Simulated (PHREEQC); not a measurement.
Dissolve 0.097 mol/kgw NaHS, 0.18 mol/kgw NaHCO3 and 3.8e-05 mol/kgw NaAsO2 at 20 °C. Closed to the air; pH follows from the charge balance.

The numbers come from PHREEQC with the ion-association model, wateq4f.dat.

Task: The ionic strength comes out as 0.265 mol/kgw. What activity coefficients do HS-, CO3-2, AsS(OH)(HS)-, Na+, HCO3- get?

Result: HS- 0.69, CO3-2 0.29, AsS(OH)(HS)- 0.72, Na+ 0.73, HCO3- 0.73.

This is a speciation only: nothing precipitates in the calculation. Complexes and solids missing from the database can't appear. The polysulfide entries of wateq4f.dat were taken out for this run.
